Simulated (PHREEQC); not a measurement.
Part of a PHREEQC output (ion-association model, wateq4f.dat) (species under 1e-09 mol/kgw left out):

```
Initial solution 1.

-----------------------------Solution composition------------------------------

	Elements           Molality       Moles

	F                 2.242e-02   2.242e-02
	N(-3)             8.400e-04   8.400e-04
	Si                4.200e-04   4.200e-04
	Tma               1.000e-02   1.000e-02

----------------------------Description of solution----------------------------

                                       pH  =   3.210      Charge balance
                                       pe  =   4.000
                        Activity of water  =   0.999
                 Ionic strength (mol/kgw)  =   1.194e-02
                       Mass of water (kg)  =   1.000e+00
                 Total alkalinity (eq/kg)  =  -1.158e-02
                       Temperature (°C)  =  25.00
                  Electrical balance (eq)  =  -7.179e-12
 Percent error, 100*(Cat-|An|)/(Cat+|An|)  =  -0.00
                               Iterations  =   8
                                  Total H  = 1.110257e+02
                                  Total O  = 5.550622e+01

----------------------------Distribution of species----------------------------

                                               Log       Log       Log    mole V
   Species          Molality    Activity  Molality  Activity     Gamma  cm³/mol

   H+              6.791e-04   6.163e-04    -3.168    -3.210    -0.042      0.00
   H2O             5.551e+01   9.995e-01     1.744    -0.000     0.000     18.07
F             2.242e-02
   F-              1.034e-02   9.227e-03    -1.985    -2.035    -0.050     (0)
   HF              8.505e-03   8.528e-03    -2.070    -2.069     0.001     (0)
   SiF6-2          4.200e-04   2.718e-04    -3.377    -3.566    -0.189     (0)
   HF2-            3.384e-04   3.019e-04    -3.471    -3.520    -0.050     (0)
   H2F2            1.890e-04   1.895e-04    -3.724    -3.722     0.001     (0)
N(-3)         8.400e-04
   NH4+            8.400e-04   7.514e-04    -3.076    -3.124    -0.048     (0)
Si            4.200e-04
   SiF6-2          4.200e-04   2.718e-04    -3.377    -3.566    -0.189     (0)
   H4SiO4          2.008e-09   2.013e-09    -8.697    -8.696     0.001     (0)
Tma           1.000e-02
   Tma+            1.000e-02   8.939e-03    -2.000    -2.049    -0.049     (0)

------------------------------Saturation indices-------------------------------

  Phase               SI** log IAP   log K(298 K,   1 atm)

  Chalcedony       -5.14     -8.70   -3.55  SiO2
  Cristobalite     -5.11     -8.70   -3.59  SiO2
  H2(g)           -14.42    -17.57   -3.15  H2
  H2O(g)           -1.51     -0.00    1.51  H2O
  NH3(g)          -10.93     -9.16    1.77  NH3
  O2(g)           -54.35    -57.24   -2.89  O2
  Quartz           -4.72     -8.70   -3.98  SiO2
  Silicagel        -5.68     -8.70   -3.02  SiO2
  SiO2(a)          -5.98     -8.70   -2.71  SiO2

**For a gas, SI = log10(fugacity). Fugacity = pressure * phi / 1 atm.
  For ideal gases, phi = 1.
```

Problem. What share of the F does its main species hold, and what mean charge does dissolved F carry?

Solution. F- holds 46 % of the F; over all its species the charge per F is -0.51.

This is a speciation only: nothing precipitates in the calculation. Species that the database lacks are ignored. (CH3)4N+ isn't in the database: it is added as a free cation with an ion size of 4 Å. SiF6-2 is the database's only silicon fluoride. Rows of some solids may be left out of the saturation table. The pe isn't typed and stays at its default of 4, so the indices of metals, sulfur and redox gases mean little.
